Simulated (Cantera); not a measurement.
Input (Python, Cantera):

```python
import numpy as np
import cantera as ct

gas = ct.Solution("gri30.yaml")
gas.TPX = 398, 101325, {'C2H6': 1, 'O2': 3.18, 'N2': 14.6}
flame = ct.FreeFlame(gas, width=0.04)
flame.set_refine_criteria(ratio=3, slope=0.08, curve=0.16)
flame.transport_model = "mixture-averaged"
flame.solve(loglevel=0, auto=True)
flame.transport_model = "multicomponent"
flame.soret_enabled = False
flame.solve(loglevel=0, refine_grid=True)
z, T = flame.grid, flame.T
thick = (T[-1] - T[0]) / np.gradient(T, z).max()
show = ['C2H6', 'O2', 'CH3', 'H2O2', 'CO', 'C2H4']
print(f"laminar burning velocity  {flame.velocity[0] * 100:.3f} cm/s")
print(f"burnt temperature         {T[-1]:.1f} K")
print(f"thermal thickness         {thick * 1e3:.4f} mm")
print(f"grid points               {len(z)}")
z0 = z[flame.heat_release_rate.argmax()]
print(f"{'z/mm':>9s}{'T/K':>9s}{'u/(m/s)':>9s}" + "".join(f"{s:>11s}" for s in show))
rows = []
for k in (-3, -2, -1.5, -1, -0.5, -0.25, 0, 0.25, 0.5, 1, 2, 4, 8):
    zz = z0 + k * thick
    rows.append([k * thick, np.interp(zz, z, T), np.interp(zz, z, flame.velocity),
                 *(np.interp(zz, z, flame.X[gas.species_index(s)]) for s in show)])
    print(f"{rows[-1][0] * 1e3:9.3f}{rows[-1][1]:9.1f}{rows[-1][2]:9.3f}" + "".join(f"{x:11.3e}" for x in rows[-1][3:]))
```

It prints:

```
laminar burning velocity  47.830 cm/s
burnt temperature         2119.6 K
thermal thickness         0.4304 mm
grid points               143
     z/mm      T/K  u/(m/s)       C2H6         O2        CH3       H2O2         CO       C2H4
   -1.291    398.2    0.479  5.320e-02  1.692e-01  3.902e-12  4.684e-08  3.569e-06  1.622e-07
   -0.861    399.9    0.482  5.310e-02  1.687e-01  5.085e-11  6.254e-07  4.759e-05  3.014e-06
   -0.646    409.2    0.495  5.289e-02  1.676e-01  4.929e-10  3.752e-06  2.901e-04  2.519e-05
   -0.430    478.6    0.583  5.154e-02  1.614e-01  3.626e-08  2.651e-05  2.313e-03  3.015e-04
   -0.215    890.5    1.110  3.707e-02  1.255e-01  9.067e-05  9.184e-05  1.721e-02  3.159e-03
   -0.108   1291.0    1.641  1.669e-02  8.697e-02  1.316e-03  5.011e-05  3.546e-02  5.241e-03
    0.000   1664.5    2.146  1.096e-03  4.440e-02  1.722e-03  1.434e-06  5.421e-02  2.341e-03
    0.108   1813.4    2.337  2.457e-06  2.066e-02  1.298e-04  2.732e-07  5.303e-02  9.495e-05
    0.215   1855.9    2.381  1.075e-09  1.262e-02  5.125e-06  2.405e-07  4.451e-02  1.168e-06
    0.430   1901.0    2.426  1.356e-14  8.532e-03  1.460e-08  1.969e-07  3.619e-02  4.983e-10
    0.861   1953.7    2.484  1.896e-17  6.357e-03  2.453e-12  1.430e-07  3.244e-02  1.139e-14
    1.722   2010.4    2.548  2.731e-18  4.394e-03  6.394e-15  9.512e-08  3.058e-02  4.064e-17
    3.443   2059.6    2.602  2.427e-20  2.596e-03  3.391e-15  5.864e-08  2.871e-02 -2.912e-19
```

Detailed kinetics in Cantera: GRI-Mech 3.0 (53 species, 325 reactions). Burning velocities carry a grid error of a few per cent, more on coarse grids.
